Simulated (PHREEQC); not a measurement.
Part of a PHREEQC output (ion-association model, phreeqc.dat) (species under 1e-09 mol/kgw left out):

```
Initial solution 1.

-----------------------------Solution composition------------------------------

	Elements           Molality       Moles

	Cl                2.000e-01   2.000e-01
	Li                2.000e-01   2.000e-01
	N(-3)             2.200e-04   2.200e-04
	Na                1.300e-03   1.300e-03
	S(6)              1.300e-03   1.300e-03

----------------------------Description of solution----------------------------

                                       pH  =   3.078      Charge balance
                                       pe  =   4.000
    Specific Conductance (µS/cm,  25°C)  = 18540
                        Density (g/cm³)  =   1.00215
                               Volume (L)  =   1.00647
                        Activity of water  =   0.993
                 Ionic strength (mol/kgw)  =   2.033e-01
                       Mass of water (kg)  =   1.000e+00
                 Total alkalinity (eq/kg)  =  -1.080e-03
                       Temperature (°C)  =  25.00
                  Electrical balance (eq)  =  -6.170e-14
 Percent error, 100*(Cat-|An|)/(Cat+|An|)  =  -0.00
                               Iterations  =   6
                                  Total H  = 1.110144e+02
                                  Total O  = 5.551142e+01

----------------------------Distribution of species----------------------------

                                               Log       Log       Log    mole V
   Species          Molality    Activity  Molality  Activity     Gamma  cm³/mol

   H+              1.048e-03   8.354e-04    -2.980    -3.078    -0.099      0.00
   H2O             5.551e+01   9.931e-01     1.744    -0.003     0.000     18.07
Cl            2.000e-01
   Cl-             2.000e-01   1.429e-01    -0.699    -0.845    -0.146     18.46
Li            2.000e-01
   Li+             1.997e-01   1.509e-01    -0.700    -0.821    -0.122     -1.02
   LiSO4-          2.608e-04   1.924e-04    -3.584    -3.716    -0.132     (0)
N(-3)         2.200e-04
   NH4+            2.192e-04   1.490e-04    -3.659    -3.827    -0.168     18.25
   NH4SO4-         7.515e-07   5.605e-07    -6.124    -6.251    -0.127     38.50
Na            1.300e-03
   Na+             1.298e-03   9.697e-04    -2.887    -3.013    -0.127     -0.93
   NaSO4-          1.905e-06   1.419e-06    -5.720    -5.848    -0.128     17.59
S(6)          1.300e-03
   SO4-2           1.005e-03   2.920e-04    -2.998    -3.535    -0.537     16.09
   LiSO4-          2.608e-04   1.924e-04    -3.584    -3.716    -0.132     (0)
   HSO4-           3.180e-05   2.372e-05    -4.498    -4.625    -0.127     40.66
   NaSO4-          1.905e-06   1.419e-06    -5.720    -5.848    -0.128     17.59
   NH4SO4-         7.515e-07   5.605e-07    -6.124    -6.251    -0.127     38.50

------------------------------Saturation indices-------------------------------

  Phase               SI** log IAP   log K(298 K,   1 atm)

  H2(g)           -14.21    -17.31   -3.10  H2
  H2O(g)           -1.51     -0.00    1.50  H2O
  Halite           -5.43     -3.86    1.57  NaCl
  NH3(g)          -11.79     -9.99    1.80  NH3
  O2(g)           -54.88    -57.77   -2.89  O2

**For a gas, SI = log10(fugacity). Fugacity = pressure * phi / 1 atm.
  For ideal gases, phi = 1.
```

### Question
What share of the S does its main species hold, and what mean charge does dissolved S carry?

### Answer
SO4-2 holds 77 % of the S; over all its species the charge per S is -1.77.

Precipitation was switched off in this run. Rows of some solids may be left out of the saturation table. The pe isn't typed and stays at its default of 4, so the indices of metals, sulfur and redox gases mean little.
